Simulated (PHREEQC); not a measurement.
Part of a PHREEQC output (ion-association model, wateq4f.dat) (species under 1e-09 mol/kgw left out):

```
Initial solution 1.

-----------------------------Solution composition------------------------------

	Elements           Molality       Moles

	F                 6.120e-01   6.120e-01
	P                 9.500e-04   9.500e-04
	Si                6.600e-02   6.600e-02
	Tma               1.700e-01   1.700e-01

----------------------------Description of solution----------------------------

                                       pH  =   2.448      Charge balance
                                       pe  =   4.000
                        Activity of water  =   0.993
                 Ionic strength (mol/kgw)  =   2.405e-01
                       Mass of water (kg)  =   1.000e+00
                 Total alkalinity (eq/kg)  =  -4.429e-01
                       Temperature (°C)  =  25.00
                  Electrical balance (eq)  =   2.213e-12
 Percent error, 100*(Cat-|An|)/(Cat+|An|)  =   0.00
                               Iterations  =  10
                                  Total H  = 1.111933e+02
                                  Total O  = 5.551002e+01

----------------------------Distribution of species----------------------------

                                               Log       Log       Log    mole V
   Species          Molality    Activity  Molality  Activity     Gamma  cm³/mol

   H+              4.510e-03   3.565e-03    -2.346    -2.448    -0.102      0.00
   H2O             5.551e+01   9.929e-01     1.744    -0.003     0.000     18.07
F             6.120e-01
   HF              1.032e-01   1.091e-01    -0.986    -0.962     0.024     (0)
   SiF6-2          6.600e-02   1.842e-02    -1.180    -1.735    -0.554     (0)
   F-              2.948e-02   2.040e-02    -1.530    -1.690    -0.160     (0)
   H2F2            2.933e-02   3.100e-02    -1.533    -1.509     0.024     (0)
   HF2-            1.234e-02   8.536e-03    -1.909    -2.069    -0.160     (0)
P             9.500e-04
   H2PO4-          6.959e-04   5.115e-04    -3.157    -3.291    -0.134     (0)
   H3PO4           2.540e-04   2.685e-04    -3.595    -3.571     0.024     (0)
   HPO4-2          3.190e-08   8.906e-09    -7.496    -8.050    -0.554     (0)
Si            6.600e-02
   SiF6-2          6.600e-02   1.842e-02    -1.180    -1.735    -0.554     (0)
Tma           1.700e-01
   Tma+            1.700e-01   1.198e-01    -0.770    -0.922    -0.152     (0)

------------------------------Saturation indices-------------------------------

  Phase               SI** log IAP   log K(298 K,   1 atm)

  Chalcedony       -8.44    -11.99   -3.55  SiO2
  Cristobalite     -8.40    -11.99   -3.59  SiO2
  H2(g)           -12.90    -16.05   -3.15  H2
  H2O(g)           -1.51     -0.00    1.51  H2O
  O2(g)           -57.40    -60.29   -2.89  O2
  Quartz           -8.01    -11.99   -3.98  SiO2
  Silicagel        -8.97    -11.99   -3.02  SiO2
  SiO2(a)          -9.27    -11.99   -2.71  SiO2

**For a gas, SI = log10(fugacity). Fugacity = pressure * phi / 1 atm.
  For ideal gases, phi = 1.
```

### Question
What share of the F does its main species hold, and what mean charge does dissolved F carry?

### Answer
SiF6-2 holds 65 % of the F; over all its species the charge per F is -0.28.

This is a speciation only: nothing precipitates in the calculation. (CH3)4N+ isn't in the database: it is added as a free cation with an ion size of 4 Å. wateq4f.dat counts part of the HF as a dimer, H2F2, which phreeqc.dat doesn't know; its constant is uncertain. H3PO4, which wateq4f.dat lacks, is added to it with the constant of phreeqc.dat. SiF6-2 is the database's only silicon fluoride. Rows of some solids may be left out of the saturation table. The pe isn't typed and stays at its default of 4, so the indices of metals, sulfur and redox gases mean little.
